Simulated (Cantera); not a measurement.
Charge: 1 mol NaBr, 0.071 mol O₂, 3.3 mol H₂, at 0.240 bar.

Cantera equilibrium calculation (NASA polynomials, part measured and part estimated; ideal gas, pure solids and liquids). Candidate condensed phases: Br₂, H₂O, Na, NaBr, NaOH, NaO₂, Na₂O, Na₂O₂; 20 gas species. Gases not in the tables: NaBr and NaI dimers. Kinetics and transport are ignored.

log p: log10 of the partial pressure in bar; n: condensed amount in mol.

| T (K) | log p H₂ | log p NaBr | log p H₂O | log p HBr | n NaBr(l) |
|---|---|---|---|---|---|
| 1048 | -0.64 | -3.30 | -1.99 | … | 0.993 |
| 1098 | -0.64 | -2.90 | -1.99 | … | 0.983 |
| 1148 | -0.64 | -2.54 | -1.99 | … | 0.960 |
| 1198 | -0.65 | -2.21 | -2.00 | … | 0.913 |
| 1248 | -0.66 | -1.91 | -2.01 | … | 0.821 |
| 1298 | -0.68 | -1.63 | -2.03 | … | 0.644 |
| 1348 | -0.72 | -1.38 | -2.07 | … | 0.301 |
| 1398 | -0.75 | -1.26 | -2.10 | … | 0 |
| 1448 | -0.75 | -1.26 | -2.10 | … | 0 |
| 1498 | -0.75 | -1.26 | -2.10 | … | 0 |

Q: What belongs in the gaps?

A: 
- 1048, log p HBr: -5.95
- 1098, log p HBr: -5.52
- 1148, log p HBr: -5.12
- 1198, log p HBr: -4.76
- 1248, log p HBr: -4.43
- 1298, log p HBr: -4.12
- 1348, log p HBr: -3.85
- 1398, log p HBr: -3.65
- 1448, log p HBr: -3.51
- 1498, log p HBr: -3.38
